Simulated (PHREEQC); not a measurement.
PHREEQC input (ion-association model, wateq4f.dat):

```
SOLUTION_MASTER_SPECIES
  Tma  Tma+  0  Tma  74.145  # tetramethylammonium, taken as a free cation
SOLUTION_SPECIES
  Tma+ = Tma+
    -log_k 0
    -gamma 4.0 0
SOLUTION 1
  temp 25
  units mol/kgw
  pH 7 charge
  F 0.037112
  Tma 0.036
  Si 5.2e-05
  N(-3) 0.000104
  S(6) 0.00077
END
```

Output:

```
Initial solution 1.

-----------------------------Solution composition------------------------------

	Elements           Molality       Moles

	F                 3.711e-02   3.711e-02
	N(-3)             1.040e-04   1.040e-04
	S(6)              7.700e-04   7.700e-04
	Si                5.200e-05   5.200e-05
	Tma               3.600e-02   3.600e-02

----------------------------Description of solution----------------------------

                                       pH  =   4.326      Charge balance
                                       pe  =   4.000
                        Activity of water  =   0.999
                 Ionic strength (mol/kgw)  =   3.698e-02
                       Mass of water (kg)  =   1.000e+00
                 Total alkalinity (eq/kg)  =  -2.548e-03
                       Temperature (°C)  =  25.00
                  Electrical balance (eq)  =   0.000e+00
 Percent error, 100*(Cat-|An|)/(Cat+|An|)  =   0.00
                               Iterations  =  10
                                  Total H  = 1.110152e+02
                                  Total O  = 5.550930e+01

----------------------------Distribution of species----------------------------

                                               Log       Log       Log    mole V
   Species          Molality    Activity  Molality  Activity     Gamma  cm³/mol

   H+              5.450e-05   4.719e-05    -4.264    -4.326    -0.063      0.00
   OH-             2.549e-10   2.119e-10    -9.594    -9.674    -0.080     (0)
   H2O             5.551e+01   9.988e-01     1.744    -0.001     0.000     18.07
F             3.711e-02
   F-              3.425e-02   2.847e-02    -1.465    -1.546    -0.080     (0)
   HF              1.998e-03   2.015e-03    -2.699    -2.696     0.004     (0)
   HF2-            2.648e-04   2.201e-04    -3.577    -3.657    -0.080     (0)
   SiF6-2          5.199e-05   2.617e-05    -4.284    -4.582    -0.298     (0)
   H2F2            1.049e-05   1.058e-05    -4.979    -4.976     0.004     (0)
H(0)          3.126e-20
   H2              1.563e-20   1.576e-20   -19.806   -19.802     0.004     (0)
N(-3)         1.040e-04
   NH4+            1.035e-04   8.675e-05    -3.985    -4.062    -0.077     (0)
   NH4SO4-         5.108e-07   4.302e-07    -6.292    -6.366    -0.075     (0)
   NH3             1.048e-09   1.048e-09    -8.980    -8.980     0.000     (0)
O(0)          0.000e+00
   O2              0.000e+00   0.000e+00   -52.780   -52.776     0.004     (0)
S(6)          7.700e-04
   SO4-2           7.674e-04   3.849e-04    -3.115    -3.415    -0.300     (0)
   HSO4-           2.106e-06   1.766e-06    -5.677    -5.753    -0.076     (0)
   NH4SO4-         5.108e-07   4.302e-07    -6.292    -6.366    -0.075     (0)
Si            5.200e-05
   SiF6-2          5.199e-05   2.617e-05    -4.284    -4.582    -0.298     (0)
   H4SiO4          6.462e-09   6.517e-09    -8.190    -8.186     0.004     (0)
   H3SiO4-         2.439e-14   2.036e-14   -13.613   -13.691    -0.078     (0)
   H2SiO4-2        5.757e-23   2.936e-23   -22.240   -22.532    -0.293     (0)
Tma           3.600e-02
   Tma+            3.600e-02   3.006e-02    -1.444    -1.522    -0.078     (0)

------------------------------Saturation indices-------------------------------

  Phase               SI** log IAP   log K(298 K,   1 atm)

  Chalcedony       -4.63     -8.18   -3.55  SiO2
  Cristobalite     -4.60     -8.18   -3.59  SiO2
  H2(g)           -16.65    -19.80   -3.15  H2
  H2O(g)           -1.51     -0.00    1.51  H2O
  NH3(g)          -10.75     -8.98    1.77  NH3
  O2(g)           -49.88    -52.78   -2.89  O2
  Quartz           -4.20     -8.18   -3.98  SiO2
  Silicagel        -5.17     -8.18   -3.02  SiO2
  SiO2(a)          -5.47     -8.18   -2.71  SiO2

**For a gas, SI = log10(fugacity). Fugacity = pressure * phi / 1 atm.
  For ideal gases, phi = 1.
```

This is a speciation only: nothing precipitates in the calculation. (CH3)4N+ isn't in the database: it is added as a free cation with an ion size of 4 Å. SiF6-2 is the database's only silicon fluoride. Rows of some solids may be left out of the saturation table. The pe isn't typed and stays at its default of 4, so the indices of metals, sulfur and redox gases mean little.
